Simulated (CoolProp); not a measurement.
The fluid at 298.15 K and 0.196 MPa is throttled through a valve to 0.097 MPa with no heat exchange. The same conditions are run with several fluids, on thermodynamics alone (safety and materials aside).

Computed with CoolProp (reference Helmholtz-energy equation of state of each fluid (propylene glycol: Eisenbach 2021; n-hexane: Thol 2019; isopentane: Lemmon 2006; n-heptane: Span 2003; hexamethyldisiloxane (MM): Thol 2016)).

```
fluid                      final density (kg/m³)
-------------------------  ---------------------
propylene glycol                            1030
n-hexane                                     655
isopentane                                   615
n-heptane                                    680
hexamethyldisiloxane (MM)                    760
```
